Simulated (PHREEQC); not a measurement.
PHREEQC input (ion-association model, wateq4f.dat):

```
SOLUTION_SPECIES
  PO4-3 + 3H+ = H3PO4  # constants of phreeqc.dat
    -log_k 21.721
    -delta_h -10.1 kJ
SOLUTION 1
  temp 30
  units mol/kgw
  pH 7 charge
  P 0.347
  Na 0.3
  K 0.094
  S(6) 0.017
  Zn 0.017
END
```

Output (species under 1e-10 mol/kgw left out):

```
Initial solution 1.

-----------------------------Solution composition------------------------------

	Elements           Molality       Moles

	K                 9.400e-02   9.400e-02
	Na                3.000e-01   3.000e-01
	P                 3.470e-01   3.470e-01
	S(6)              1.700e-02   1.700e-02
	Zn                1.700e-02   1.700e-02

----------------------------Description of solution----------------------------

                                       pH  =   5.819      Charge balance
                                       pe  =   4.000
                        Activity of water  =   0.987
                 Ionic strength (mol/kgw)  =   4.791e-01
                       Mass of water (kg)  =   1.000e+00
                 Total alkalinity (eq/kg)  =   4.700e-02
                       Temperature (°C)  =  30.00
                  Electrical balance (eq)  =  -1.858e-09
 Percent error, 100*(Cat-|An|)/(Cat+|An|)  =  -0.00
                               Iterations  =   8
                                  Total H  = 1.116594e+02
                                  Total O  = 5.696222e+01

----------------------------Distribution of species----------------------------

                                               Log       Log       Log    mole V
   Species          Molality    Activity  Molality  Activity     Gamma  cm³/mol

   H+              1.983e-06   1.515e-06    -5.703    -5.819    -0.117      0.00
   OH-             1.487e-08   9.426e-09    -7.828    -8.026    -0.198     (0)
   H2O             5.551e+01   9.870e-01     1.744    -0.006     0.000     18.09
K             9.400e-02
   K+              9.117e-02   5.874e-02    -1.040    -1.231    -0.191     (0)
   KHPO4-          1.447e-03   1.002e-03    -2.840    -2.999    -0.160     (0)
   KSO4-           1.386e-03   9.599e-04    -2.858    -3.018    -0.160     (0)
Na            3.000e-01
   Na+             2.916e-01   2.063e-01    -0.535    -0.686    -0.150     (0)
   NaHPO4-         5.081e-03   3.518e-03    -2.294    -2.454    -0.160     (0)
   NaSO4-          3.288e-03   2.277e-03    -2.483    -2.643    -0.160     (0)
P             3.470e-01
   H2PO4-          2.999e-01   2.077e-01    -0.523    -0.683    -0.160     (0)
   HPO4-2          4.051e-02   8.746e-03    -1.392    -2.058    -0.666     (0)
   NaHPO4-         5.081e-03   3.518e-03    -2.294    -2.454    -0.160     (0)
   KHPO4-          1.447e-03   1.002e-03    -2.840    -2.999    -0.160     (0)
   H3PO4           4.400e-05   4.913e-05    -4.357    -4.309     0.048     (0)
   PO4-3           9.036e-08   2.871e-09    -7.044    -8.542    -1.498     (0)
S(6)          1.700e-02
   SO4-2           1.033e-02   2.135e-03    -1.986    -2.671    -0.685     (0)
   NaSO4-          3.288e-03   2.277e-03    -2.483    -2.643    -0.160     (0)
   ZnSO4           1.761e-03   1.966e-03    -2.754    -2.706     0.048     (0)
   KSO4-           1.386e-03   9.599e-04    -2.858    -3.018    -0.160     (0)
   Zn(SO4)2-2      1.155e-04   3.284e-05    -3.938    -4.484    -0.546     (0)
   HSO4-           5.269e-07   3.515e-07    -6.278    -6.454    -0.176     (0)
Zn            1.700e-02
   Zn+2            1.512e-02   3.783e-03    -1.820    -2.422    -0.602     (0)
   ZnSO4           1.761e-03   1.966e-03    -2.754    -2.706     0.048     (0)
   Zn(SO4)2-2      1.155e-04   3.284e-05    -3.938    -4.484    -0.546     (0)
   ZnOH+           5.372e-06   3.923e-06    -5.270    -5.406    -0.137     (0)
   Zn(OH)2         1.810e-08   2.021e-08    -7.742    -7.695     0.048     (0)

------------------------------Saturation indices-------------------------------

  Phase               SI** log IAP   log K(303 K,   1 atm)

  Bianchite        -3.36     -5.13   -1.77  ZnSO4:6H2O
  Goslarite        -3.21     -5.13   -1.92  ZnSO4:7H2O
  H2(g)           -19.64    -22.81   -3.17  H2
  H2O(g)           -1.39     -0.01    1.38  H2O
  Mirabilite       -3.21     -4.10   -0.88  Na2SO4:10H2O
  O2(g)           -42.26    -45.18   -2.93  O2
  Thenardite       -3.86     -4.04   -0.19  Na2SO4
  Zincite(c)       -1.66      9.21   10.88  ZnO
  Zincosite        -7.87     -5.09    2.78  ZnSO4
  Zn(OH)2-a        -3.24      9.21   12.45  Zn(OH)2
  Zn(OH)2-b        -2.54      9.21   11.75  Zn(OH)2
  Zn(OH)2-c        -2.99      9.21   12.20  Zn(OH)2
  Zn(OH)2-e        -2.29      9.21   11.50  Zn(OH)2
  Zn(OH)2-g        -2.50      9.21   11.71  Zn(OH)2
  Zn2(OH)2SO4      -3.39      4.11    7.50  Zn2(OH)2SO4
  Zn3(PO4)2:4w      7.67    -24.37  -32.04  Zn3(PO4)2:4H2O
  Zn3O(SO4)2      -19.25     -0.97   18.27  ZnO:2ZnSO4
  Zn4(OH)6SO4      -5.88     22.52   28.40  Zn4(OH)6SO4
  ZnMetal         -35.73    -10.42   25.31  Zn
  ZnO(a)           -2.10      9.21   11.31  ZnO
  ZnSO4:H2O        -4.40     -5.10   -0.70  ZnSO4:H2O

**For a gas, SI = log10(fugacity). Fugacity = pressure * phi / 1 atm.
  For ideal gases, phi = 1.
```

This is a speciation only: nothing precipitates in the calculation. The solution is supersaturated, for example in Zn3(PO4)2:4w, so a real one may precipitate; this is no full list. H3PO4, which wateq4f.dat lacks, is added to it with the constant of phreeqc.dat. The database has no phosphate complexes of Zn. Rows of some solids may be left out of the saturation table. The pe isn't typed and stays at its default of 4, so the indices of metals, sulfur and redox gases mean little.
